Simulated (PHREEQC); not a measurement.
0.056 g of hydrous ferric oxide (600 m²/g; 0.2 weak and 0.005 strong sites per Fe, Dzombak-Morel constants, diffuse double layer) in 1 kg of water with 0.05 mol/kgw of an inert sodium salt and 0.00039 mol NaAsO2, at 25 °C; the pH is set by adding NaOH or the inert anion's acid. No oxygen is let in. The system is closed to CO2. Precipitation was switched off in this run.

Equilibrium calculation in PHREEQC: ion-association model, wateq4f.dat.

```json
[
 {"pH": "4", "As sorbed (%)": "23.3", "surface charge σ (C/m²)": "0.106", "surface potential ψ (mV)": "108"},
 {"pH": "4.5", "As sorbed (%)": "(withheld)", "surface charge σ (C/m²)": "0.076", "surface potential ψ (mV)": "92"},
 {"pH": "5", "As sorbed (%)": "27.9", "surface charge σ (C/m²)": "0.053", "surface potential ψ (mV)": "(withheld)"},
 {"pH": "5.5", "As sorbed (%)": "29.3", "surface charge σ (C/m²)": "(withheld)", "surface potential ψ (mV)": "58"},
 {"pH": "6", "As sorbed (%)": "30.3", "surface charge σ (C/m²)": "(withheld)", "surface potential ψ (mV)": "43"},
 {"pH": "6.5", "As sorbed (%)": "30.9", "surface charge σ (C/m²)": "0.016", "surface potential ψ (mV)": "29"},
 {"pH": "7", "As sorbed (%)": "31.4", "surface charge σ (C/m²)": "0.009", "surface potential ψ (mV)": "18"},
 {"pH": "7.5", "As sorbed (%)": "31.6", "surface charge σ (C/m²)": "0.004", "surface potential ψ (mV)": "9"},
 {"pH": "8", "As sorbed (%)": "31.6", "surface charge σ (C/m²)": "0.001", "surface potential ψ (mV)": "1"},
 {"pH": "8.5", "As sorbed (%)": "(withheld)", "surface charge σ (C/m²)": "-0.003", "surface potential ψ (mV)": "-6"},
 {"pH": "9", "As sorbed (%)": "30.9", "surface charge σ (C/m²)": "(withheld)", "surface potential ψ (mV)": "-16"},
 {"pH": "9.5", "As sorbed (%)": "29.3", "surface charge σ (C/m²)": "-0.020", "surface potential ψ (mV)": "-36"},
 {"pH": "10", "As sorbed (%)": "25.6", "surface charge σ (C/m²)": "-0.041", "surface potential ψ (mV)": "-63"}
]
```

Problem. Complete the blanks.

Solution. 
- 4.5, As sorbed (%): 25.9
- 5, surface potential ψ (mV): 75
- 5.5, surface charge σ (C/m²): 0.037
- 6, surface charge σ (C/m²): 0.025
- 8.5, As sorbed (%): 31.5
- 9, surface charge σ (C/m²): -0.009
